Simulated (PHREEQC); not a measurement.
## Alkaline etch or developer: speciation

Make-up at 80 °C: 0.0072 mol/kgw NaOH, 0.011 mol/kgw K2SiO3 and 0.00085 mol/kgw K2CO3. Closed to the air; pH follows from the charge balance.

Equilibrium calculation in PHREEQC: ion-association model, wateq4f.dat.

**Question.** Give the saturation index SI = log(IAP/K) of Quartz (SiO2), Chalcedony (SiO2), SiO2(a) (SiO2), before anything precipitates. Which could form?

**Answer.** Quartz -0.33; Chalcedony -0.62; SiO2(a) -1.30. All of them are undersaturated. (pH 10.77.)

Away from 25 °C the constants follow the database's enthalpies or fits; those with neither stay at their 25 °C values.

A positive SI says that a solid can form, not how fast.
